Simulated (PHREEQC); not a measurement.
Predominance of Cu at 40 °C: total Cu 1e-06 mol/kgw, in an inert sodium salt; pH is set by adding NaOH or an inert acid, and the ionic strength runs from 0.010 to 0.82 mol/kgw over the map. No CO2 enters from the air. The second axis is log10 of total C(4) in mol/kgw; Cu is present as Cu(2), under 0.21 atm of O2. Solids allowed: Tenorite, Malachite. Others were left out.  Each point names the form that holds most of the Cu.

All values are PHREEQC results (ion-association model, wateq4f.dat), not measurements.

```
log total C(4) | pH from 4 to 13 in steps of 0.75
    -1 | 2255466611113
 -1.42 | 2255446111113
 -1.83 | 2225441111113
 -2.25 | 2222411111113
 -2.67 | 2222411111113
 -3.08 | 2222111111113
  -3.5 | 2222111111113
 -3.92 | 2222111111113
 -4.33 | 2222111111113
 -4.75 | 2222111111113
 -5.17 | 2222111111113
 -5.58 | 2222111111113
    -6 | 2222111111113
```

Key: 1 = Tenorite (solid), 2 = Cu+2, 3 = Cu(OH)4-2, 4 = CuCO3 (aq), 5 = CuHCO3+, 6 = Cu(CO3)2-2.

Phases and species missing from the database can't appear, and slow reactions may keep a real system off this map. Constants without temperature data keep their 25 °C values here.
